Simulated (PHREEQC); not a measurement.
PHREEQC input (Pitzer model, pitzer.dat):

```
SOLUTION 1
  temp 25
  units mol/kgw
  pH 7 charge
  K 5.2
  Cl 4.1
END
```

Output:

```
Initial solution 1.

-----------------------------Solution composition------------------------------

	Elements           Molality       Moles

	Cl                4.100e+00   4.100e+00
	K                 5.200e+00   5.200e+00

----------------------------Description of solution----------------------------

                                       pH  =  14.195      Charge balance
                                       pe  =   4.000
    Specific Conductance (µS/cm,  25°C)  = 324265
                        Density (g/cm³)  =   1.18890
                               Volume (L)  =   1.15012
                        Activity of water  =   0.821
                 Ionic strength (mol/kgw)  =   5.200e+00
                       Mass of water (kg)  =   1.000e+00
                 Total alkalinity (eq/kg)  =   1.100e+00
                       Temperature (°C)  =  25.00
                  Electrical balance (eq)  =  -4.209e-08
 Percent error, 100*(Cat-|An|)/(Cat+|An|)  =  -0.00
                               Iterations  =  15
                         Gamma iterations  =   4
                      Osmotic coefficient  =   1.05020
                         Density of water  =   0.99704
                                  Total H  = 1.121124e+02
                                  Total O  = 5.660622e+01

----------------------------Distribution of species----------------------------

                                                    MacInnes  MacInnes
                                MacInnes       Log       Log       Log    mole V
   Species          Molality    Activity  Molality  Activity     Gamma  cm³/mol

   OH-             1.100e+00   1.302e+00     0.041     0.115     0.073      3.68
   H+              5.363e-15   6.385e-15   -14.271   -14.195     0.076      0.00
   H2O             5.551e+01   8.214e-01     1.744    -0.085     0.000     18.07
Cl            4.100e+00
   Cl-             4.100e+00   2.445e+00     0.613     0.388    -0.225     19.97
K             5.200e+00
   K+              5.200e+00   3.315e+00     0.716     0.520    -0.196     11.78

------------------------------Saturation indices-------------------------------

  Phase               SI** log IAP   log K(298 K,   1 atm)

  H2O(g)           -1.59     -0.09    1.50  H2O
  Sylvite           0.01      0.91    0.90  KCl

**For a gas, SI = log10(fugacity). Fugacity = pressure * phi / 1 atm.
  For ideal gases, phi = 1.
```

No solid was allowed to form. Species that the database lacks are ignored. In brines, pH and single-ion activities rest on the MacInnes convention. Rows of some solids may be left out of the saturation table. The pe isn't typed and stays at its default of 4, so the indices of metals, sulfur and redox gases mean little.
